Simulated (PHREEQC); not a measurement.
Part of a PHREEQC output (ion-association model, phreeqc.dat) (species under 1e-09 mol/kgw left out):

```
Initial solution 1.

-----------------------------Solution composition------------------------------

	Elements           Molality       Moles

	F                 2.450e-01   2.450e-01
	N(-3)             1.677e-03   1.677e-03
	Si                8.100e-04   8.100e-04

----------------------------Description of solution----------------------------

                                       pH  =   1.911      Charge balance
                                       pe  =   4.000
    Specific Conductance (µS/cm,  60°C)  = 9266
                        Density (g/cm³)  =   0.98497
                               Volume (L)  =   1.02028
                        Activity of water  =   0.996
                 Ionic strength (mol/kgw)  =   1.626e-02
                       Mass of water (kg)  =   1.000e+00
                 Total alkalinity (eq/kg)  =  -2.433e-01
                       Temperature (°C)  =  60.00
                  Electrical balance (eq)  =  -4.730e-15
 Percent error, 100*(Cat-|An|)/(Cat+|An|)  =  -0.00
                               Iterations  =  14
                                  Total H  = 1.112592e+02
                                  Total O  = 5.550622e+01

----------------------------Distribution of species----------------------------

                                               Log       Log       Log    mole V
   Species          Molality    Activity  Molality  Activity     Gamma  cm³/mol

   H+              1.377e-02   1.227e-02    -1.861    -1.911    -0.050      0.00
   H2O             5.551e+01   9.958e-01     1.744    -0.002     0.000     18.32
F             2.450e-01
   HF              2.195e-01   2.203e-01    -0.659    -0.657     0.002     13.56
   F-              7.038e-03   6.122e-03    -2.153    -2.213    -0.061     -1.67
   HF2-            6.792e-03   5.928e-03    -2.168    -2.227    -0.059     22.73
   SiF6-2          8.100e-04   4.775e-04    -3.092    -3.321    -0.230     43.40
N(-3)         1.677e-03
   NH4+            1.677e-03   1.451e-03    -2.775    -2.838    -0.063     18.34
Si            8.100e-04
   SiF6-2          8.100e-04   4.775e-04    -3.092    -3.321    -0.230     43.40

------------------------------Saturation indices-------------------------------

  Phase               SI** log IAP   log K(333 K,   1 atm)

  Chalcedony       -8.14    -11.33   -3.19  SiO2
  H2(g)           -11.97    -15.11   -3.14  H2
  H2O(g)           -0.71     -0.00    0.71  H2O
  NH3(g)          -10.37     -9.21    1.16  NH3
  O2(g)           -48.99    -52.06   -3.06  O2
  Quartz           -7.81    -11.33   -3.52  SiO2
  SiO2(a)          -8.87    -11.33   -2.45  SiO2

**For a gas, SI = log10(fugacity). Fugacity = pressure * phi / 1 atm.
  For ideal gases, phi = 1.
```

### Question
What share of the F does its main species hold, and what mean charge does dissolved F carry?

### Answer
HF holds 90 % of the F; over all its species the charge per F is -0.06.

This is a speciation only: nothing precipitates in the calculation. Species that the database lacks are ignored. At this temperature some constants are extrapolated from 25 °C, and those without enthalpy data are left unchanged. SiF6-2 is the database's only silicon fluoride. Rows of some solids may be left out of the saturation table. The pe isn't typed and stays at its default of 4, so the indices of metals, sulfur and redox gases mean little. The printed conductance leaves out ions that have no diffusion coefficient in the database. Solids whose constants lack an enthalpy keep their 25 °C log K in the table.
